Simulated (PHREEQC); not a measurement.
Predominance of Fe at 25 °C: total Fe 0.001 mol/kgw, S(6) 0.0027, Cl 0.00082, in an inert sodium salt; pH is set by adding NaOH or an inert acid, and the ionic strength runs from 0.11 to 0.26 mol/kgw over the map. No CO2 enters from the air. The second axis is pe, inside the stability field of water, with full redox equilibrium. The run lets Goethite, Jarosite-Na, Mackinawite, Melanterite, Magnetite, Pyrite precipitate or redissolve, and no other solid.  Each point names the form that holds most of the Fe.

The numbers come from PHREEQC with the ion-association model, wateq4f.dat.

Question: At pe = -10, how does the predominant form change with pH (grid from 11 to 13, step 1)?

Answer: Pyrite (solid) at pH 11 to 12; Magnetite (solid) at pH 13.

Question: At pe = 6.5, how does the predominant form change with pH (grid from 1 to 13, step 1)?

Answer: Fe+2 at pH 1 to 3; Goethite (solid) at pH 4 to 13.

Phases and species missing from the database can't appear, and slow reactions may keep a real system off this map.  Solid Fe(OH)2 and iron metal are not in the database. Bromine and chlorine redox is not in the database.
